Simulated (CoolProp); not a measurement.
Saturation properties of CF3OCH3 (HFE-143m) (Tc = 377.9 K, pc = 3.645 MPa, ω = 0.289).

The numbers come from the reference Helmholtz-energy equation of state, Akasaka 2012 in CoolProp.

```tsv
T (K)	p (MPa)	liquid density (kg/m³)	vapour density (kg/m³)	enthalpy of vaporisation (kJ/kg)	liquid cp (kJ/(kg K))
259.3	0.1522	1210	7.556	207.8	1.363
265.4	0.1931	1192	9.476	203.6	1.377
271.4	0.2411	1175	11.72	199.2	1.391
277.4	0.2977	1157	14.37	194.8	1.407
283.4	0.3640	1139	17.47	190.1	1.424
289.5	0.4423	1120	21.15	185.2	1.444
295.5	0.5311	1101	25.37	180.2	1.464
301.5	0.6327	1081	30.27	174.9	1.488
307.5	0.7482	1060	35.93	169.4	1.514
313.6	0.8812	1038	42.60	163.4	1.545
319.6	1.028	1015	50.21	157.2	1.580
325.6	1.193	990.3	59.04	150.5	1.622
331.6	1.377	964.5	69.34	143.4	1.672
```

It boils at 249.6 K under 1 atm.
